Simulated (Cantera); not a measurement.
Cantera run:

```python
import numpy as np
import cantera as ct

gas_names = """
    H2O2 H2O B2O3
""".split()
cond_names = """
    B(b) B(L)
""".split()


def load(file, names, dense=False):
    # The tables refer to 1 bar. Condensed volumes are neglected.
    table = {s.name: s for s in ct.Species.list_from_file(file)}
    out = []
    for n in names:
        d = dict(table[n].input_data)
        d["thermo"] = dict(d["thermo"], **{"reference-pressure": 1e5})
        if dense:
            d["equation-of-state"] = {"model": "constant-volume", "density": "1e6 g/cm^3"}
        out.append(ct.Species.from_dict(d))
    return out


species = {s.name: s for s in load("nasa_gas.yaml", gas_names) + load("nasa_condensed.yaml", cond_names)}
# Each term lists the table entries of one substance; the one whose range holds T is used.
reactions = {
    '2 B + 3 H2O2(g) = 3 H2O(g) + B2O3(g)':
        [(-2, ['B(b)', 'B(L)']), (-3, ['H2O2']), (3, ['H2O']), (1, ['B2O3'])],
}


def pick(names, T):
    return next(species[n] for n in names if species[n].thermo.min_temp <= T <= species[n].thermo.max_temp)


results = []
for label, terms in reactions.items():
    print(label)
    print("     T/K   dH/kJ  dS/(J/K)   dG/kJ   log10 K")
    for T in [300, 1400, 1450, 1500, 1550, 1600]:
        used = [(nu, pick(names, T)) for nu, names in terms]
        dH = sum(nu * s.thermo.h(T) for nu, s in used) / 1e6
        dS = sum(nu * s.thermo.s(T) for nu, s in used) / 1e3
        dG = dH - T * dS / 1e3
        logK = -dG * 1e6 / (ct.gas_constant * T * np.log(10))
        results.append((label, T, dH, dS, dG, logK, [s.name for _, s in used]))
        print(f"{T:8g} {dH:8.1f} {dS:8.1f} {dG:8.1f} {logK:8.2f}")
```

Output:

```
2 B + 3 H2O2(g) = 3 H2O(g) + B2O3(g)
     T/K   dH/kJ  dS/(J/K)   dG/kJ   log10 K
     300  -1152.5    135.1  -1193.0   207.72
    1400  -1164.6    125.2  -1339.8    49.99
    1450  -1165.6    124.5  -1346.1    48.49
    1500  -1166.6    123.8  -1352.3    47.09
    1550  -1167.6    123.2  -1358.5    45.78
    1600  -1168.6    122.5  -1364.6    44.55
```

Cantera with NASA thermochemical tables; ideal gases at 1 bar, condensed phases pure. Condensed species are held in their standard states even where they would react or evaporate.
